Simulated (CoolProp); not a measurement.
A single-stage vapour-compression cycle with the fluid: evaporating at 306.15 K (dew point), condensing at 371.15 K (bubble point), superheat 0 K, subcooling 5 K, compressor efficiency 0.75, no pressure losses. The same conditions are run with several fluids, on thermodynamics alone (safety and materials aside).

Model: reference Helmholtz-energy equation of state of each fluid (n-hexane: Thol 2019; cyclopentane: Gedanitz 2015; sulfur dioxide: Gao 2016; R152A: Outcalt 1996; R1234ze(E): Thol 2016; R1336mzz(E): Akasaka 2023), in CoolProp.

```
fluid           cooling COP  pressure ratio  discharge temperature (K)  refrigerating effect (kJ/kg)  volumetric capacity (kJ/m³)
--------------  -----------  --------------  -------------------------  ----------------------------  ---------------------------
n-hexane               2.61            8.29                      371.1                           214                          208
cyclopentane           2.88            6.91                      381.6                           280                          454
sulfur dioxide         2.74            5.25                      460.3                           258                         3600
R152A                  2.22            4.49                      394.5                           144                         3360
R1234ze(E)             1.84            4.61                      377.8                          65.9                         2190
R1336mzz(E)            2.02            5.64                      371.1                          60.4                         1090
```

The compression ends wet for: n-hexane; R1336mzz(E).
